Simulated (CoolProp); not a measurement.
The fluid at 290.78 K and 3.5 MPa is throttled through a valve to 2.27 MPa with no heat exchange. The same conditions are run with several fluids, on thermodynamics alone (safety and materials aside).

Values from CoolProp's reference Helmholtz-energy equation of state of each fluid (sulfur hexafluoride: Guder 2009; hydrogen sulfide: Lemmon 2006; n-pentane: Thol 2019; R1234yf: Lemmon 2022; R236FA: Pan 2012).

```tsv
fluid	temperature change (K)	final density (kg/m³)
sulfur hexafluoride	-0.7	1430
hydrogen sulfide	+0.1	?
n-pentane	?	?
R1234yf	+0.1	?
R236FA	?	?
```

Some entries are withheld; supply them.


- hydrogen sulfide, final density (kg/m³): 795
- n-pentane, temperature change (K): +0.5
- n-pentane, final density (kg/m³): 631
- R1234yf, final density (kg/m³): 1130
- R236FA, temperature change (K): +0.2
- R236FA, final density (kg/m³): 1390
